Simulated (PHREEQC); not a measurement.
Make-up at 25 °C: 180 mmol/kgw NaOH and 0.063 mmol/kgw NaAsO2. Closed to the air; pH follows from the charge balance.

Equilibrium calculation in PHREEQC: ion-association model, wateq4f.dat.

```json
{
  "pH": "13.11",
  "ionic_strength": "0.180 mol/kgw",
  "activity_of_water": "0.994",
  "total_alkalinity": "180 meq/kg"
}
```

```json
[
 {"species": "Na+", "molality": "0.180", "activity": "0.135", "log γ": "-0.125"},
 {"species": "OH-", "molality": "0.180", "activity": "0.129", "log γ": "-0.145"},
 {"species": "H2AsO3-", "molality": "5.93e-5", "activity": "4.46e-5", "log γ": "-0.124"},
 {"species": "HAsO3-2", "molality": "3.62e-6", "activity": "1.15e-6", "log γ": "-0.498"},
 {"species": "AsO3-3", "molality": "3.91e-8", "activity": "2.97e-9", "log γ": "-1.120"},
 {"species": "H3AsO3", "molality": "4.67e-9", "activity": "4.86e-9", "log γ": "0.018"}
]
```

This is a speciation only: nothing precipitates in the calculation.
